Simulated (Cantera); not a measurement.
A Cantera script and what it prints.

```python
import numpy as np
import cantera as ct

gas_names = """

""".split()
cond_names = """
    Mg(cr) Mg(L) S(cr1) S(cr2) S(L) MgS(s)
""".split()


# ... load() reads the species with a 1 bar reference pressure and builds the phases ...
species = {s.name: s for s in load("nasa_gas.yaml", gas_names) + load("nasa_condensed.yaml", cond_names)}
# Each term lists the table entries of one substance; the one whose range holds T is used.
reactions = {
    'Mg + S = MgS':
        [(-1, ['Mg(cr)', 'Mg(L)']), (-1, ['S(cr1)', 'S(cr2)', 'S(L)']), (1, ['MgS(s)'])],
}


def pick(names, T):
    return next(species[n] for n in names if species[n].thermo.min_temp <= T <= species[n].thermo.max_temp)


results = []
for label, terms in reactions.items():
    print(label)
    print("     T/K   dH/kJ  dS/(J/K)   dG/kJ   log10 K")
    for T in [573, 623, 673, 723, 773, 823]:
        used = [(nu, pick(names, T)) for nu, names in terms]
        dH = sum(nu * s.thermo.h(T) for nu, s in used) / 1e6
        dS = sum(nu * s.thermo.s(T) for nu, s in used) / 1e3
        dG = dH - T * dS / 1e3
        logK = -dG * 1e6 / (ct.gas_constant * T * np.log(10))
        results.append((label, T, dH, dS, dG, logK, [s.name for _, s in used]))
        print(f"{T:8g} {dH:8.1f} {dS:8.1f} {dG:8.1f} {logK:8.2f}")
```

Output:

```
Mg + S = MgS
     T/K   dH/kJ  dS/(J/K)   dG/kJ   log10 K
     573   -351.3    -27.2   -335.7    30.60
     623   -352.0    -28.3   -334.3    28.03
     673   -352.5    -29.2   -332.9    25.84
     723   -353.0    -29.9   -331.4    23.94
     773   -353.5    -30.5   -329.9    22.29
     823   -354.0    -31.2   -328.4    20.84
```

Source: NASA polynomial tables (part measured, part estimated), evaluated in Cantera. Condensed species are held in their standard states even where they would react or evaporate.
